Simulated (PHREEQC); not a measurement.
0.041 g of hydrous ferric oxide (600 m²/g; 0.2 weak and 0.005 strong sites per Fe, Dzombak-Morel constants, diffuse double layer) in 1 kg of water with 0.05 mol/kgw of an inert sodium salt and 1.2e-06 mol PbCl2, 1.2e-05 mol NaAsO2 and 2.7e-05 mol MnCl2, at 25 °C; the pH is set by adding NaOH or the inert anion's acid. No oxygen is let in. No CO2 enters from the air. No solid was allowed to form.

The series has 13 steps of pH, from 4 to 10.

Equilibrium calculation in PHREEQC: ion-association model, wateq4f.dat.

Question: Near which pH is half of the Pb sorbed, and on which side is more sorbed?

Answer: Near pH 4.4, with more sorbed at higher pH.

Question: Near which pH is half of the As sorbed, and on which side is more sorbed?

Answer: Near pH 9.8, with more sorbed at lower pH.

Question: Near which pH is half of the Mn sorbed, and on which side is more sorbed?

Answer: Near pH 8.3, with more sorbed at higher pH.
